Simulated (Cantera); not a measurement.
Feed: 1 mol MgO, 0.013 mol Cl₂.

Equilibrium computed with Cantera from the NASA thermochemical tables; the gas is ideal and each condensed phase is pure. Candidate condensed phases: Mg, MgCl₂, MgO; 11 gas species. Mutual solubility and eutectic melting of coexisting phases are not modelled. Rates play no part.

Problem. What condenses at these points (T in K, P in Pa): (1200, 250000); (1600, 1000); (700, 16000); (1000, 16000); (1700, 63000)?

Solution. 
```
T (K)  P in Pa  condensed phases  Mg condensed (%)
-----  -------  ----------------  ----------------
1200    250000       MgCl₂ + MgO             100.0
1600      1000               MgO              99.0
700      16000       MgCl₂ + MgO             100.0
1000     16000       MgCl₂ + MgO             100.0
1700     63000               MgO              99.1
```
